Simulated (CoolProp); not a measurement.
The fluid at 293.15 K and 0.121 MPa flows at 21 m/s in a round tube of 25 mm bore and 1.5 µm roughness, fully developed (64/Re and Nu = 3.66 if laminar; Colebrook and Gnielinski if turbulent). The same conditions are run with several fluids, on thermodynamics alone (safety and materials aside).

Computed with CoolProp (reference Helmholtz-energy equation of state of each fluid (n-octane: Beckmüller 2019; m-xylene: Zhou 2012; n-dodecane: Lemmon 2004; R123: Younglove 1994; p-xylene: Zhou 2012)).

Task: Rank n-octane, m-xylene, n-dodecane, R123, p-xylene by Reynolds number, highest first.

Result: R123 (1750000), m-xylene (735000), p-xylene (701000), n-octane (678000), n-dodecane (264000)

```json
[
 {"fluid": "n-octane", "Darcy friction factor": "0.0134", "pressure drop (Pa/m)": "83100", "heat-transfer coefficient (W/(m² K))": "19400", "mass flow (kg/h)": "26100"},
 {"fluid": "m-xylene", "Darcy friction factor": "0.0133", "pressure drop (Pa/m)": "101000", "heat-transfer coefficient (W/(m² K))": "20000", "mass flow (kg/h)": "32100"},
 {"fluid": "n-dodecane", "Darcy friction factor": "0.0154", "pressure drop (Pa/m)": "102000", "heat-transfer coefficient (W/(m² K))": "13100", "mass flow (kg/h)": "27800"},
 {"fluid": "R123", "Darcy friction factor": "0.0122", "pressure drop (Pa/m)": "158000", "heat-transfer coefficient (W/(m² K))": "22800", "mass flow (kg/h)": "54800"},
 {"fluid": "p-xylene", "Darcy friction factor": "0.0134", "pressure drop (Pa/m)": "101000", "heat-transfer coefficient (W/(m² K))": "19300", "mass flow (kg/h)": "32000"}
]
```

Transport values come from each fluid's own correlations.
